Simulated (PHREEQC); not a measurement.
0.011 g of hydrous ferric oxide (600 m²/g; 0.2 weak and 0.005 strong sites per Fe, Dzombak-Morel constants, diffuse double layer) in 1 kg of water with 0.01 mol/kgw of an inert sodium salt and 0.00031 mmol/kgw CdCl2, at 25 °C; the pH is set by adding NaOH or the inert anion's acid. O2 is buffered at 0.21 atm. The system is closed to CO2. No solid was allowed to form.

The series has 13 steps of pH, from 3 to 9.

All values are PHREEQC results (ion-association model, wateq4f.dat), not measurements.

Q: Near which pH is half of the Cd sorbed, and on which side is more sorbed?

A: Near pH 7.1, with more sorbed at higher pH.

The oxide is taken as insoluble; below pH 4 it would dissolve.
